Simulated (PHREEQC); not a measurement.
PHREEQC input (ion-association model, wateq4f.dat):

```
SOLUTION_MASTER_SPECIES
  An  An-  0  An  62.0  # stands for a non-complexing anion
SOLUTION_SPECIES
  An- = An-
    -log_k 0
    -gamma 3.0 0
  PO4-3 + 3H+ = H3PO4  # constants of phreeqc.dat
    -log_k 21.721
    -delta_h -10.1 kJ
PHASES
  Fix_H+
    H+ = H+
    -log_k 0
SOLUTION 1
  temp 25
  units mmol/kgw
  pH 7 charge
  Cl 0.0202
  Cd 0.0082
  Cu(2) 0.0019
  P 0.00096
  Na 100.001
  An 100
END
SELECTED_OUTPUT 1
  -reset false
  -pH true
  -pe true
  -ionic_strength true
  -water true
  -totals Cd Cl Cu Na P Cu(1) Cu(2)
  -molalities Hfo_wOH Hfo_wOH2+ Hfo_wO- Hfo_sOH Hfo_sOH2+ Hfo_sO- Hfo_sOCd+ Hfo_wOCd+ Hfo_wH2PO4 Hfo_wHPO4-
    Hfo_wPO4-2 Hfo_sOCu+ Hfo_wOCu+
  -saturation_indices Cu(OH)2 Atacamite Cu3(PO4)2:3H2O Cd(OH)2 Cd3(PO4)2 CdOHCl Halite
USER_PUNCH 1
  -headings sigma psi
  10 PUNCH EDL("sigma", "Hfo"), EDL("psi", "Hfo")
PRINT
  -reset false
USE solution 1
SURFACE 1
  Hfo_wOH 5.61798e-05 600 0.025
  Hfo_sOH 1.40449e-06
EQUILIBRIUM_PHASES 1
  Fix_H+ -4 HAn 10
    -force_equality true
  O2(g) -0.68 10
END
# ... the last block is repeated for the other 16 points of pH, with NaOH or the acid as the point needs
```

Selected output (columns that matter, 17 of 17 rows; pH added in front):

```
pH	mu	Cd	Cu	Na	P	m_Hfo_wOH	si_Cu(OH)2	si_Atacamite	si_Cu3(PO4)2:3H2O	si_Cd(OH)2	si_CdOHCl	si_Halite	sigma	psi
4	0.10018	8.1999e-06	1.8956e-06	0.1	6.652e-10	7.0395e-06	-6.7629	-12.396	-24.922	-11.169	-9.8488	-7.5001	0.31235	0.14522
4.5	0.10009	8.1995e-06	1.8632e-06	0.1	4.9403e-10	1.3829e-05	-5.7703	-10.911	-23.199	-10.168	-9.3486	-7.5001	0.26543	0.13695
5	0.10006	8.1966e-06	1.6635e-06	0.1	4.7543e-10	2.1842e-05	-4.8197	-9.5095	-21.386	-9.1686	-8.8487	-7.5	0.20916	0.12486
5.5	0.10004	8.1832e-06	1.0744e-06	0.1	5.7486e-10	2.9226e-05	-4.0104	-8.3908	-19.818	-8.1693	-8.3494	-7.5	0.15536	0.10991
6	0.10004	8.1305e-06	4.007e-07	0.1	8.5713e-10	3.4821e-05	-3.4434	-7.7568	-18.846	-7.1721	-7.8522	-7.5	0.11001	0.092858
6.5	0.10003	7.8947e-06	9.4589e-08	0.1	1.6806e-09	3.8401e-05	-3.1051	-7.5802	-18.45	-6.185	-7.365	-7.5	0.073818	0.073933
7	0.10003	7.2539e-06	3.1692e-08	0.1	4.7504e-09	4.0187e-05	-2.8099	-7.4899	-18.103	-5.2218	-6.9019	-7.5	0.046162	0.053638
7.5	0.10003	6.0203e-06	2.8007e-08	0.1	1.8781e-08	4.0279e-05	-2.5609	-7.4919	-17.871	-4.3032	-6.4832	-7.5	0.025432	0.03292
8	0.10002	3.4268e-06	4.2516e-08	0.10001	7.8317e-08	3.8042e-05	-2.3295	-7.529	-17.819	-3.5491	-6.2291	-7.4999	0.01031	0.0141
8.5	0.10003	9.9614e-07	7.0766e-08	0.10002	2.8697e-07	3.4536e-05	-2.1016	-7.5732	-17.967	-3.0894	-6.2694	-7.4998	-0.0031842	-0.004404
9	0.10004	1.7654e-07	1.0501e-07	0.10004	6.8093e-07	3.188e-05	-1.9291	-7.7282	-18.687	-2.853	-6.533	-7.4997	-0.019106	-0.025408
9.5	0.10007	2.8668e-08	1.4847e-07	0.10007	9.0113e-07	2.9343e-05	-1.7786	-7.9271	-19.99	-2.6825	-6.8624	-7.4996	-0.0395	-0.047588
10	0.10016	6.0807e-09	2.2054e-07	0.10016	9.499e-07	2.6061e-05	-1.6069	-8.0837	-21.436	-2.4912	-7.1712	-7.4993	-0.066223	-0.068977
10.5	0.10045	2.7039e-09	3.6165e-07	0.10045	9.5823e-07	2.1651e-05	-1.3928	-8.1557	-22.813	-2.2389	-7.419	-7.4982	-0.10053	-0.088397
11	0.10135	3.2698e-09	6.4973e-07	0.10136	9.5968e-07	1.6203e-05	-1.1407	-8.1519	-24.136	-1.897	-7.5775	-7.495	-0.14221	-0.10518
11.5	0.1042	8.221e-09	1.1583e-06	0.10421	9.5994e-07	1.0354e-05	-0.8979	-8.1673	-25.627	-1.4282	-7.6098	-7.485	-0.18806	-0.11847
12	0.1133	3.9666e-08	1.6863e-06	0.11332	9.5999e-07	5.1385e-06	-0.7685	-8.412	-27.732	-0.7609	-7.4459	-7.455	-0.22946	-0.12641
```

Complexes and solids missing from the database can't appear. H3PO4, which wateq4f.dat lacks, is added to it with the constant of phreeqc.dat. The database has no phosphate complexes of Cu, Cd. The database's constant for dissolved Cu(OH)2 is higher than later reviews accept.
